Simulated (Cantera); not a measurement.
Standard-state values (1 bar) from the NASA 1993 polynomials, evaluated with Cantera. Values are per mole of reaction as written; species without (g) are pure solids or liquids, kept so even where they would boil at 1 bar.

2 N(g) + 3 Sr + 8 HCl(g) ⇌ 2 NH₄Cl + 3 SrCl₂

| T (K) | ΔH° (kJ) | ΔS° (J/K) | ΔG° (kJ) | log10 K |
|---|---|---|---|---|
| 300 | (withheld) | (withheld) | (withheld) | (withheld) |
| 350 | -3319.7 | -1423.6 | -2821.5 | 421.07 |
| 400 | -3316.0 | -1413.7 | -2750.5 | 359.18 |
| 450 | -3311.3 | -1402.7 | -2680.1 | 311.09 |
| 500 | -3300.2 | -1378.6 | -2610.9 | 272.75 |
| 550 | -3296.7 | -1372.0 | -2542.1 | 241.43 |
| 600 | (withheld) | (withheld) | (withheld) | (withheld) |
| 650 | -3287.9 | -1357.3 | -2405.6 | 193.32 |
| 700 | -3282.5 | -1349.4 | -2338.0 | 174.46 |
| 750 | -3276.5 | -1341.0 | -2270.7 | 158.14 |

Question: Fill in the missing entries.

Answer: 
- 300, ΔH° (kJ): -3322.5
- 300, ΔS° (J/K): -1432.1
- 300, ΔG° (kJ): -2892.9
- 300, log10 K: 503.68
- 600, ΔH° (kJ): -3292.6
- 600, ΔS° (J/K): -1364.9
- 600, ΔG° (kJ): -2473.7
- 600, log10 K: 215.35
